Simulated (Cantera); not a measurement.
Charge: 1 mol CHF₃, 0.05 mol H₂, held at 9.80 mbar.

Points: T (K) = 1823, 1923, 2023, 2123, 2223, 2323, 2423, 2523, 2623.

Cantera's Mixture.equilibrate('TP', solver="vcs", rtol=1e-11, max_steps=5000) on the NASA tables stopped like this:

```
ERROR: FAILURE its = 5001!

*******************************************************************************
CanteraError thrown by MultiPhase::equilibrate:
VCS solver failed. Return code: -1
*******************************************************************************
```

### Question
What got this run through?

### Answer
This is not unique; one that fits is The failure is numerical, not chemical. The same input converged with solver="gibbs", rtol=1e-10, max_steps=50000, and the result passed a check of the equilibrium conditions:
```
log10 of partial pressures in bar; condensed amounts in mol
       T/K        HF         F       CF4       CF2        CF     C(gr)
      1823    -2.169    -4.387    -2.545    -3.925    -7.139    0.5166
      1923    -2.176    -3.921    -2.571    -3.526    -6.427    0.5045
      2023    -2.191    -3.510    -2.628    -3.185    -5.795    0.4807
      2123    -2.219    -3.155    -2.750    -2.912    -5.241     0.442
      2223    -2.263    -2.864    -2.989    -2.728    -4.769    0.3996
      2323    -2.313    -2.647    -3.405    -2.660    -4.388    0.3952
      2423    -2.352    -2.500    -3.998    -2.704    -4.093    0.4587
      2523    -2.379    -2.404    -4.698    -2.822    -3.860    0.5571
      2623    -2.401    -2.341    -5.449    -2.984    -3.671    0.6485
```

The gas is ideal and each condensed phase is pure. Gases not in the tables: C2F6 and larger saturated fluorocarbons.
